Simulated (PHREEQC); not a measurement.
Make-up at 25 °C: 0.0031 mol/kgw (CH3)4NCl, 0.03 mol/kgw Fe2(SO4)3 and 0.00015 mol/kgw NH4HCO3. Closed to the air; pH follows from the charge balance.

Computed with PHREEQC (ion-association model, wateq4f.dat).

Each row changes one thing in this solution. Precipitation was switched off in this run.

```
case                                                  pH  ionic strength (mol/kgw)  FeSO4+ (mol/kgw)  SO4-2 (mol/kgw)  Fe(SO4)2- (mol/kgw)  HSO4- (mol/kgw)  SI of Fe(OH)3(a) (Fe(OH)3)  SI of Goethite (FeOOH)
--------------------------------------------------  ----  ------------------------  ----------------  ---------------  -------------------  ---------------  --------------------------  ----------------------
as made                                             2.63                     0.113            0.0427           0.0263              0.00880          0.00282                       -0.51                   +5.38
0.00075 mol/kgw H3PO4 added                         2.61                     0.113            0.0424           0.0264              0.00880          0.00293                       -0.56                   +5.34
temperature from 25 to 30 °C                        2.60                     0.114            0.0422           0.0263              0.00878          0.00328                       -0.62                   +5.45
NH4HCO3 replaced by (NH4)2SO4 at the same molality  2.62                     0.113            0.0428           0.0263              0.00882          0.00284                       -0.52                   +5.37
diluted 10-fold with water                          2.92                    0.0164           0.00393          0.00426             0.000223         0.000343                       -0.04                   +5.85
```

Some of these states are supersaturated (in Hematite (slow to form), Goethite (slow to form), Strengite, for instance). (CH3)4N+ isn't in the database: it is added as a free cation with an ion size of 4 Å. H3PO4, which wateq4f.dat lacks, is added to it with the constant of phreeqc.dat.
